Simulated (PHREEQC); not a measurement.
A solution holds 0.14 mol/kgw MnSO4, 5.8e-05 mol/kgw H3AsO4 and 0.0067 mol/kgw HCl, at 10 °C. Closed to the air; pH follows from the charge balance.

Model: ion-association model, wateq4f.dat, run in PHREEQC.

Each row changes one thing in this solution. This is a speciation only: nothing precipitates in the calculation.

```
case                                              pH  ionic strength (mol/kgw)  Mn+2 (mol/kgw)  SO4-2 (mol/kgw)  MnSO4 (mol/kgw)  Cl- (mol/kgw)
----------------------------------------------  ----  ------------------------  --------------  ---------------  ---------------  -------------
as made                                         2.69                     0.329          0.0823           0.0788           0.0571        0.00613
temperature from 10 to 55 °C                    2.91                     0.251          0.0634           0.0587              [?]        0.00625
H3AsO4 from 5.8e-05 to 0.00058 mol/kgw          2.66                     0.329          0.0824           0.0786           0.0570        0.00613
MnSO4 from 0.14 to 0.154 mol/kgw                 [?]                     0.358          0.0897              [?]           0.0637        0.00610
HCl replaced by (CH3)4NCl at the same molality   [?]                     0.333          0.0814           0.0819           0.0581        0.00614
HCl from 0.0067 to 0.00134 mol/kgw              3.38                     0.326          0.0815           0.0808           0.0584        0.00123
MnSO4 from 0.14 to 0.07 mol/kgw                 2.57                     0.179          0.0445           0.0415              [?]        0.00632
```

Question: What belongs in the gaps?

Answer: 
- temperature from 10 to 55 °C, MnSO4 (mol/kgw): 0.0761
- MnSO4 from 0.14 to 0.154 mol/kgw, pH: 2.71
- MnSO4 from 0.14 to 0.154 mol/kgw, SO4-2 (mol/kgw): 0.0861
- HCl replaced by (CH3)4NCl at the same molality, pH: 4.76
- MnSO4 from 0.14 to 0.07 mol/kgw, MnSO4 (mol/kgw): 0.0252

(CH3)4N+ isn't in the database: it is added as a free cation with an ion size of 4 Å. Constants without temperature data keep their 25 °C values here. The database has no arsenate complexes of Mn.
